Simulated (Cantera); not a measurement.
Thermodynamics of titanium nitride, carbide and oxide coatings, feed Ti(NMe₂)₄ + CH₄ + H₂

Input: 1 mol Ti(NMe₂)₄, 0.54 mol CH₄, 28 mol H₂, equilibrated at 875 °C and 13.3 mbar.

Cantera equilibrium calculation (NASA polynomials, part measured and part estimated; ideal gas, pure solids and liquids). Candidate condensed phases: C, C₆H₆, C₇H₈, C₈H₁₈, Ti, TiC, TiN; 93 gas species. The feed counts by its element totals alone. TiN: taken at fixed stoichiometry. Kinetics and transport are ignored.

- x(H₂) = 0.964
- x(N₂) = 0.0352
- x(CH₄) = 0.000295
- x(HCN) = 7.52e-6
- n(C(graphite)) = 8.53 mol
- n(TiN(s)) = 1.00 mol
- gas amount = 42.57 mol
- log10 activity of Ti(α) (absent) = -8.76
